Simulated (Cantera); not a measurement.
Source: NASA polynomial tables (part measured, part estimated), evaluated in Cantera. Values are per mole of reaction as written; species without (g) are pure solids or liquids, kept so even where they would boil at 1 bar.

**Question.** Between 300 and 800 K, where is each reaction favourable under standard conditions?
- 2 HgO + 2 H(g) → 2 Hg + H2O2(g)

**Answer.** 
- 2 HgO + 2 H(g) → 2 Hg + H2O2(g): ΔG° is -396 kJ at 300 K and -393 kJ at 800 K; it stays negative (K > 1). ΔH° is -411 kJ and ΔS° -22 J/K at 800 K.
